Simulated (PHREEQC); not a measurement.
Synthetic water in mg/L, 25 °C, pH 8.26, pe 0:

```csv
constituent,mg/L
Na,43.4
K,35.2
Ca,12.8
Mg,14.1
Cl,112
S(6) as SO4,15.8
Alkalinity as HCO3,73.1
Sr,0.298
Ba,2.75
Zn,0.0352
B,0.0216
Br,0.16
F,1.18
```

Valence states are taken as typed.

The numbers come from PHREEQC with the ion-association model, wateq4f.dat.

The ionic strength comes out as 0.00568 mol/kgw. What activity coefficients do OH-, MgF+, CaHCO3+, Ca+2, Ba+2 get?

OH- 0.92, MgF+ 0.92, CaHCO3+ 0.93, Ca+2 0.73, Ba+2 0.73.

No solid was allowed to form. Saturation is exceeded, for instance for Barite; the values hold only as long as no solid forms. Complexes and solids missing from the database can't appear. Real BF4- forms and hydrolyses slowly; the run takes it at equilibrium. The database's zinc carbonate complexes are estimates, stronger than later reviews accept.
